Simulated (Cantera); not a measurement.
Input (Python, Cantera) and output of one run.

```python
import numpy as np
import cantera as ct

gas_names = """
    C CCL CCL2 CCL3 CCL4 CH CHCL CHCL3 CH2 CH2CL2 CH3 CH3CL CH4 C2 C2CL2 C2CL4 C2CL6 C2H C2HCL
    C2H2,acetylene C2H2,vinylidene C2H3,vinyl C2H4 C2H5 C2H6 C3 C3H3,propargyl C3H4,allene C3H4,propyne
    C3H4,cyclo- C3H5,allyl C3H6,propylene C3H6,cyclo- C3H7,n-propyl C3H7,i-propyl C3H8 C4 C4H2
    C4H4,1,3-cyclo- C4H6,butadiene C4H6,2-butyne C4H6,cyclo- C4H8,1-butene C4H8,cis2-buten
    C4H8,tr2-butene C4H8,isobutene C4H8,cyclo- C4H9,n-butyl C4H9,i-butyl C4H9,s-butyl C4H9,t-butyl
    C4H10,isobutane C4H10,n-butane C5 C5H6,1,3cyclo- C5H8,cyclo- C5H10,1-pentene C5H10,cyclo-
    C5H11,pentyl C5H11,t-pentyl C5H12,n-pentane C5H12,i-pentane CH3C(CH3)2CH3 C6H2 C6H5,phenyl C6H6
    C6H10,cyclo- C6H12,1-hexene C6H12,cyclo- C6H13,n-hexyl C7H7,benzyl C7H8 C7H14,1-heptene
    C7H15,n-heptyl C7H16,n-heptane C8H8,styrene C8H10,ethylbenz C8H16,1-octene C8H17,n-octyl
    C8H18,isooctane C8H18,n-octane C9H19,n-nonyl C10H8,naphthale C10H21,n-decyl C12H9,o-bipheny
    C12H10,bipheny CL CL2 H HCL H2
""".split()
cond_names = """
    C(gr) C6H6(L) C7H8(L) C8H18(L),n-octa
""".split()


def load(file, names, dense=False):
    # The tables refer to 1 bar. Condensed volumes are neglected.
    table = {s.name: s for s in ct.Species.list_from_file(file)}
    out = []
    for n in names:
        d = dict(table[n].input_data)
        d["thermo"] = dict(d["thermo"], **{"reference-pressure": 1e5})
        if dense:
            d["equation-of-state"] = {"model": "constant-volume", "density": "1e6 g/cm^3"}
        out.append(ct.Species.from_dict(d))
    return out


gas = ct.Solution(thermo="ideal-gas", species=load("nasa_gas.yaml", gas_names))
cond = {s.name: ct.Solution(thermo="fixed-stoichiometry", species=[s], name=s.name)
        for s in load("nasa_condensed.yaml", cond_names, dense=True)}
atoms = {
    'CCl4': {'C': 1, 'CL': 4},
    'H2': {'H': 2},
}
top_T = {'C(gr)': 4500}  # K; cautious upper limits of use, not melting points


def equilibrate(T, P, feed):
    n = {}
    for name, mol in feed.items():
        for a, k in atoms[name].items():
            n[a] = n.get(a, 0.0) + k * mol
    gas.TPX = T, P, n
    mass = sum(n.values()) * gas.mean_molecular_weight
    gas.equilibrate("TP")
    valid = [c for c in cond.values() if c.min_temp <= T <= top_T.get(c.name, c.max_temp)]
    mix = ct.Mixture([(gas, mass / gas.mean_molecular_weight)] + [(c, 0.0) for c in valid])
    mix.T, mix.P = T, P
    mix.equilibrate("TP", solver="vcs", rtol=1e-11, max_steps=5000)
    return mix


results = []
feed = {'CCl4': 1, 'H2': 0.089}  # mol
T = 2725  # K
for P in [1, 6.8, 46, 320, 2200, 15000, 100000]:
    mix = equilibrate(T, P, feed)
    results.append((T, P, feed, dict(zip(mix.species_names, mix.species_moles))))
    x = sorted(zip(gas.X, gas.species_names), reverse=True)
    print(f"T = {T:g} K  P = {P:g} Pa  gas = {mix.phase_moles(0):.4g} mol")
    print("   x: " + "  ".join(f"{s} {v:.3e}" for v, s in x if v > 1e-05))
    print("   condensed (mol): " + ("  ".join(f"{mix.phase(i).name} {mix.phase_moles(i):.4g}"
          for i in range(1, mix.n_phases) if mix.phase_moles(i) > 1e-12) or "none"))
```

Result:

```
T = 2725 K  P = 1 Pa  gas = 4.802 mol
   x: CL 8.329e-01  C 8.564e-02  H 3.694e-02  C3 3.366e-02  C2 1.072e-02  HCL 1.139e-04  C5 2.245e-05  C4 1.453e-05
   condensed (mol): none
T = 2725 K  P = 6.8 Pa  gas = 4.606 mol
   x: CL 8.675e-01  C3 5.708e-02  H 3.772e-02  C 2.845e-02  C2 8.050e-03  HCL 8.235e-04  C5 1.943e-04  C4 5.568e-05  C2H 5.023e-05  H2 2.485e-05
   condensed (mol): none
T = 2725 K  P = 46 Pa  gas = 4.306 mol
   x: CL 9.233e-01  H 3.537e-02  C3 2.657e-02  C 6.165e-03  HCL 5.559e-03  C2 2.557e-03  C5 1.944e-04  H2 1.478e-04  C2H 1.012e-04  C4 3.799e-05  CCL 1.483e-05  CL2 1.210e-05
   condensed (mol): C(gr) 0.6023
T = 2725 K  P = 320 Pa  gas = 4.104 mol
   x: CL 9.518e-01  HCL 2.259e-02  H 2.004e-02  C3 3.820e-03  C 8.862e-04  C2 3.675e-04  H2 3.300e-04  CL2 8.943e-05  C2H 5.733e-05  C5 2.794e-05  CCL 1.528e-05
   condensed (mol): C(gr) 0.945
T = 2725 K  P = 2200 Pa  gas = 4.021 mol
   x: CL 9.545e-01  HCL 3.893e-02  H 5.010e-03  CL2 6.183e-04  C3 5.556e-04  H2 1.418e-04  C 1.289e-04  C2 5.345e-05  C2HCL 1.607e-05  CCL 1.533e-05  C2H 1.433e-05  C2CL2 1.175e-05
   condensed (mol): C(gr) 0.9918
T = 2725 K  P = 15000 Pa  gas = 3.987 mol
   x: CL 9.510e-01  HCL 4.374e-02  CL2 4.185e-03  H 8.286e-04  C3 8.148e-05  C2CL2 7.952e-05  H2 2.645e-05  C 1.891e-05  C2HCL 1.805e-05  CCL 1.527e-05  CCL2 1.193e-05
   condensed (mol): C(gr) 0.998
T = 2725 K  P = 100000 Pa  gas = 3.895 mol
   x: CL 9.272e-01  HCL 4.554e-02  CL2 2.652e-02  C2CL2 5.039e-04  H 1.327e-04  CCL2 7.563e-05  C2HCL 1.879e-05  CCL 1.489e-05  C3 1.222e-05
   condensed (mol): C(gr) 0.9954
```

These are equilibrium values from Cantera (NASA tables, ideal gas, pure condensed phases), not measurements of a reactor. The tables' values for CCl are old estimates; treat these amounts as uncertain.
